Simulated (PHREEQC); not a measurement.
Part of a PHREEQC output (ion-association model, phreeqc.dat) (species under 1e-09 mol/kgw left out):

```
Initial solution 1.

-----------------------------Solution composition------------------------------

	Elements           Molality       Moles

	F                 1.230e-02   1.230e-02
	K                 4.800e-03   4.800e-03
	Si                4.400e-06   4.400e-06

----------------------------Description of solution----------------------------

                                       pH  =   3.046      Charge balance
                                       pe  =   4.000
    Specific Conductance (µS/cm,  20°C)  = 840
                        Density (g/cm³)  =   0.99852
                               Volume (L)  =   1.00192
                        Activity of water  =   1.000
                 Ionic strength (mol/kgw)  =   5.770e-03
                       Mass of water (kg)  =   1.000e+00
                 Total alkalinity (eq/kg)  =  -7.500e-03
                       Temperature (°C)  =  20.00
                  Electrical balance (eq)  =  -4.573e-17
 Percent error, 100*(Cat-|An|)/(Cat+|An|)  =  -0.00
                               Iterations  =  20
                                  Total H  = 1.110199e+02
                                  Total O  = 5.550622e+01

----------------------------Distribution of species----------------------------

                                               Log       Log       Log    mole V
   Species          Molality    Activity  Molality  Activity     Gamma  cm³/mol

   H+              9.660e-04   8.986e-04    -3.015    -3.046    -0.031      0.00
   H2O             5.551e+01   9.997e-01     1.744    -0.000     0.000     18.05
F             1.230e-02
   HF              6.384e-03   6.393e-03    -2.195    -2.194     0.001     12.26
   F-              5.625e-03   5.185e-03    -2.250    -2.285    -0.035     -1.35
   HF2-            1.322e-04   1.220e-04    -3.879    -3.914    -0.035     21.85
   SiF6-2          4.400e-06   3.212e-06    -5.357    -5.493    -0.137     42.39
K             4.800e-03
   K+              4.800e-03   4.426e-03    -2.319    -2.354    -0.035      8.87
Si            4.400e-06
   SiF6-2          4.400e-06   3.212e-06    -5.357    -5.493    -0.137     42.39

------------------------------Saturation indices-------------------------------

  Phase               SI** log IAP   log K(293 K,   1 atm)

  Chalcedony       -6.37     -9.98   -3.61  SiO2
  H2(g)           -14.13    -17.22   -3.09  H2
  H2O(g)           -1.63     -0.00    1.63  H2O
  O2(g)           -56.73    -59.58   -2.85  O2
  Quartz           -5.92     -9.98   -4.06  SiO2
  SiO2(a)          -7.23     -9.98   -2.75  SiO2

**For a gas, SI = log10(fugacity). Fugacity = pressure * phi / 1 atm.
  For ideal gases, phi = 1.
```

Problem. What share of the F does its main species hold, and what mean charge does dissolved F carry?

Solution. HF holds 52 % of the F; over all its species the charge per F is -0.47.

This is a speciation only: nothing precipitates in the calculation. SiF6-2 is the database's only silicon fluoride. Rows of some solids may be left out of the saturation table. The pe isn't typed and stays at its default of 4, so the indices of metals, sulfur and redox gases mean little.
